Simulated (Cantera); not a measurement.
Standard-state values (1 bar) from the NASA 1993 polynomials, evaluated with Cantera. Values are per mole of reaction as written; species without (g) are pure solids or liquids, kept so even where they would boil at 1 bar.

### Question
Between 300 and 1823 K, where is each reaction favourable under standard conditions?
- N2O(g) + Cr2O3 → 2 CrN + 2 O2(g)
- 8 Cr + 3 N2O(g) → Cr2O3 + 6 CrN
- 2 N2O(g) + 4 CrO3(g) → 4 CrN + 7 O2(g)

### Answer
- N2O(g) + Cr2O3 → 2 CrN + 2 O2(g): ΔG° is 763 kJ at 300 K and 486 kJ at 1823 K; it stays positive (K < 1). ΔH° is 812 kJ and ΔS° 179 J/K at 1823 K.
- 8 Cr + 3 N2O(g) → Cr2O3 + 6 CrN: ΔG° is -1920 kJ at 300 K and -1189 kJ at 1823 K; it stays negative (K > 1). ΔH° is -2065 kJ and ΔS° -481 J/K at 1823 K.
- 2 N2O(g) + 4 CrO3(g) → 4 CrN + 7 O2(g): ΔG° is 515 kJ at 300 K and 301 kJ at 1823 K; it stays positive (K < 1). ΔH° is 602 kJ and ΔS° 165 J/K at 1823 K.
